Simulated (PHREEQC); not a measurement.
PHREEQC input (ion-association model, phreeqc.dat):

```
SOLUTION 1
  temp 25
  units mmol/kgw
  pH 7 charge
  F 360.4
  N(-3) 42
  Si 40
  B 9.1
  Cl 1.9
  C(4) 1 CO2(g) -2
END
```

Output (species under 1e-10 mol/kgw left out):

```
Initial solution 1.

-----------------------------Solution composition------------------------------

	Elements           Molality       Moles

	B                 9.100e-03   9.100e-03
	C(4)              3.300e-04   3.300e-04  Equilibrium with CO2(g)
	Cl                1.900e-03   1.900e-03
	F                 3.604e-01   3.604e-01
	N(-3)             4.200e-02   4.200e-02
	Si                4.000e-02   4.000e-02

----------------------------Description of solution----------------------------

                                       pH  =   1.379      Charge balance
                                       pe  =   4.000
    Specific Conductance (µS/cm,  25°C)  = 17401
                        Density (g/cm³)  =   1.00247
                               Volume (L)  =   1.00655
                        Activity of water  =   0.996
                 Ionic strength (mol/kgw)  =   1.334e-01
                       Mass of water (kg)  =   1.000e+00
                 Total alkalinity (eq/kg)  =  -3.203e-01
                       Total CO2 (mol/kg)  =   3.300e-04
                       Temperature (°C)  =  25.00
                  Electrical balance (eq)  =  -1.069e-15
 Percent error, 100*(Cat-|An|)/(Cat+|An|)  =  -0.00
                               Iterations  =  13
                                  Total H  = 1.113135e+02
                                  Total O  = 5.550692e+01

----------------------------Distribution of species----------------------------

                                               Log       Log       Log    mole V
   Species          Molality    Activity  Molality  Activity     Gamma  cm³/mol

   H+              5.136e-02   4.179e-02    -1.289    -1.379    -0.090      0.00
   H2O             5.551e+01   9.961e-01     1.744    -0.002     0.000     18.07
B             9.100e-03
   BF4-            9.059e-03   6.935e-03    -2.043    -2.159    -0.116     (0)
   BF3OH-          3.972e-05   3.041e-05    -4.401    -4.517    -0.116     (0)
   BF2(OH)2-       6.469e-07   4.953e-07    -6.189    -6.305    -0.116     (0)
   H3BO3           1.507e-07   1.554e-07    -6.822    -6.809     0.013     39.23
   BF(OH)3-        1.078e-10   8.255e-11    -9.967   -10.083    -0.116     (0)
C(4)          3.300e-04
   CO2             3.300e-04   3.403e-04    -3.482    -3.468     0.013     34.43
   HCO3-           4.679e-09   3.607e-09    -8.330    -8.443    -0.113     25.30
   (CO2)2          2.061e-09   2.125e-09    -8.686    -8.673     0.013     68.87
Cl            1.900e-03
   Cl-             1.900e-03   1.417e-03    -2.721    -2.849    -0.127     18.38
F             3.604e-01
   HF              8.112e-02   8.365e-02    -1.091    -1.078     0.013     12.50
   SiF6-2          4.000e-02   1.369e-02    -1.398    -1.864    -0.466     43.83
   BF4-            9.059e-03   6.935e-03    -2.043    -2.159    -0.116     (0)
   F-              1.805e-03   1.335e-03    -2.743    -2.875    -0.131     -1.00
   HF2-            5.595e-04   4.283e-04    -3.252    -3.368    -0.116     22.38
   BF3OH-          3.972e-05   3.041e-05    -4.401    -4.517    -0.116     (0)
   BF2(OH)2-       6.469e-07   4.953e-07    -6.189    -6.305    -0.116     (0)
   BF(OH)3-        1.078e-10   8.255e-11    -9.967   -10.083    -0.116     (0)
N(-3)         4.200e-02
   NH4+            4.200e-02   3.020e-02    -1.377    -1.520    -0.143     18.20
   NH3             3.993e-10   4.118e-10    -9.399    -9.385     0.013     24.42
Si            4.000e-02
   SiF6-2          4.000e-02   1.369e-02    -1.398    -1.864    -0.466     43.83
   H4SiO4          5.010e-10   5.166e-10    -9.300    -9.287     0.013     52.08

------------------------------Saturation indices-------------------------------

  Phase               SI** log IAP   log K(298 K,   1 atm)

  Chalcedony       -5.73     -9.28   -3.55  SiO2
  CO2(g)           -2.00     -3.47   -1.47  CO2	 Pressure   0.0 atm, phi 1.000
  H2(g)           -10.81    -13.91   -3.10  H2
  H2O(g)           -1.50     -0.00    1.50  H2O
  NH3(g)          -11.18     -9.39    1.80  NH3
  O2(g)           -61.68    -64.57   -2.89  O2
  Quartz           -5.30     -9.28   -3.98  SiO2
  SiO2(a)          -6.57     -9.28   -2.71  SiO2

**For a gas, SI = log10(fugacity). Fugacity = pressure * phi / 1 atm.
  For ideal gases, phi = 1.
```

This is a speciation only: nothing precipitates in the calculation. Complexes and solids missing from the database can't appear. SiF6-2 is the database's only silicon fluoride. Real BF4- forms and hydrolyses slowly; the run takes it at equilibrium. Rows of some solids may be left out of the saturation table. The pe isn't typed and stays at its default of 4, so the indices of metals, sulfur and redox gases mean little. The printed conductance leaves out ions that have no diffusion coefficient in the database.
